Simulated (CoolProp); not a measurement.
The fluid at 408.84 K and 0.0102 MPa flows at 0.77 m/s in a round tube of 50 mm bore and 45 µm roughness, fully developed (64/Re and Nu = 3.66 if laminar; Colebrook and Gnielinski if turbulent). The same conditions are run with several fluids, on thermodynamics alone (safety and materials aside).

Values from CoolProp's reference Helmholtz-energy equation of state of each fluid (ethylbenzene: Zhou 2012; methanol: de Reuck 1993; toluene: Lemmon 2006; n-heptane: Span 2003; R1234yf: Lemmon 2022).

```tsv
fluid	Reynolds number	Darcy friction factor	pressure drop (Pa/m)	heat-transfer coefficient (W/(m² K))	mass flow (kg/h)
ethylbenzene	1300	0.0493	0.0936	1.41	1.74
methanol	278	0.230	0.131	1.93	0.524
toluene	1130	0.0566	0.0930	1.49	1.51
n-heptane	1450	0.0441	0.0789	1.64	1.64
R1234yf	781	0.0819	0.166	1.69	1.86
```

Transport values come from each fluid's own correlations; those of ethylbenzene, R1234yf are estimates that may be off by 10 % or more.
